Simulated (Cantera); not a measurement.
Input: 1 mol CHF₃, 1.8 mol CH₄, 5.3 mol H₂, at 798.15 K and 1000 Pa.

Cantera equilibrium calculation (NASA polynomials, part measured and part estimated; ideal gas, pure solids and liquids). Candidate condensed phases: C, C₆H₆, C₇H₈, C₈H₁₈; 95 gas species. Kinetics and transport are ignored.

Base state: H₂ 0.716, HF 0.277, CH₄ 0.00710 (mole fractions); condensed: C(graphite).

What changes in the equilibrium state with this change: temperature from 798.15 K to 2150 K?


| species | before | after |
|---|---|---|
| H₂ | 0.716 | 0.693 |
| HF | 0.277 | 0.270 |
| H | <1e-9 | 0.0351 |
| CH₄ | 0.00710 | 1.41e-6 |
| C₂H₂ (acetylene) | <1e-9 | 0.00134 |
| C(graphite), mol | 2.72 | 2.77 |
